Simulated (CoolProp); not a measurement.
A single-stage vapour-compression cycle with 1-butene: evaporating at 223.15 K (dew point), condensing at 288.15 K (bubble point), superheat 8 K, subcooling 5 K, compressor efficiency 0.85, no pressure losses. Each further row changes one setting.

Model: reference Helmholtz-energy equation of state, Lemmon 2005, in CoolProp. It is a short technical equation, of lower accuracy than the large ones.

| case | cooling COP | pressure ratio | discharge temperature (K) | refrigerating effect (kJ/kg) | volumetric capacity (kJ/m³) |
|---|---|---|---|---|---|
| as stated | 2.37 | 17.4 | 326.9 | 314 | 115 |
| evaporating temperature 228.15 K | (withheld) | (withheld) | 322.8 | 320 | (withheld) |
| condensing temperature 283.15 K | 2.63 | 14.7 | (withheld) | 325 | 119 |
| subcooling 10 K | (withheld) | 17.4 | 326.9 | 325 | 119 |
| superheat 18 K | 2.37 | 17.4 | (withheld) | 327 | 115 |
| compressor efficiency 0.75 | 2.09 | 17.4 | 337.3 | 314 | 115 |

Task: Some entries are withheld; supply them.

Result: 
- evaporating temperature 228.15 K, cooling COP: 2.68
- evaporating temperature 228.15 K, pressure ratio: 13.1
- evaporating temperature 228.15 K, volumetric capacity (kJ/m³): 153
- condensing temperature 283.15 K, discharge temperature (K): 321.1
- subcooling 10 K, cooling COP: 2.46
- superheat 18 K, discharge temperature (K): 337.7
